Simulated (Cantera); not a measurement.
Input (Python, Cantera) and output of one run.

```python
import numpy as np
import cantera as ct

gas_names = [...]  # 95 gases of nasa_gas.yaml made of C, F, H
cond_names = """
    C(gr) C6H6(L) C7H8(L) C8H18(L),n-octa
""".split()


# ... load() reads the species with a 1 bar reference pressure and builds the phases ...
atoms = {
    'c-C4F8': {'C': 4, 'F': 8},
    'H2': {'H': 2},
}
top_T = {'C(gr)': 4500}  # K; cautious upper limits of use, not melting points


# ... equilibrate(T, P, feed) seeds the gas with the atoms and calls Mixture.equilibrate('TP', solver="vcs", rtol=1e-11, max_steps=5000) ...
results = []
feed = {'c-C4F8': 1, 'H2': 0.14}  # mol
T = 2498  # K
P = 77  # Pa
mix = equilibrate(T, P, feed)
results.append((T, P, feed, dict(zip(mix.species_names, mix.species_moles))))
x = sorted(zip(gas.X, gas.species_names), reverse=True)
print(f"T = {T:g} K  P = {P:g} Pa  gas = {mix.phase_moles(0):.4g} mol")
print("   x: " + "  ".join(f"{s} {v:.3e}" for v, s in x if v > 1e-06))
print("   condensed (mol): " + ("  ".join(f"{mix.phase(i).name} {mix.phase_moles(i):.4g}"
      for i in range(1, mix.n_phases) if mix.phase_moles(i) > 1e-12) or "none"))
```

Result:

```
T = 2498 K  P = 77 Pa  gas = 7.504 mol
   x: F 8.668e-01  CF2 6.671e-02  HF 3.724e-02  CF 2.813e-02  C3 6.257e-04  C 2.103e-04  CF3 1.263e-04  H 7.204e-05  C2 5.763e-05  CF4 3.918e-05  C2F2 6.777e-06  C5 1.846e-06
   condensed (mol): C(gr) 3.27
```

These are equilibrium values from Cantera (NASA tables, ideal gas, pure condensed phases), not measurements of a reactor. The feed counts by its element totals alone.
